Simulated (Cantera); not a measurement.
Cantera with NASA thermochemical tables; ideal gases at 1 bar, condensed phases pure. Values are per mole of reaction as written; species without (g) are pure solids or liquids, kept so even where they would boil at 1 bar.

### Question
Between 1098 and 1473 K, where is each reaction favourable under standard conditions?
- 2 Na(g) + 3 H2(g) + SF6(g) ⇌ Na2S + 6 HF(g)

### Answer
- 2 Na(g) + 3 H2(g) + SF6(g) ⇌ Na2S + 6 HF(g): ΔG° is -1163 kJ at 1098 K and -1223 kJ at 1473 K; it stays negative (K > 1). ΔH° is -958 kJ and ΔS° 180 J/K at 1473 K.
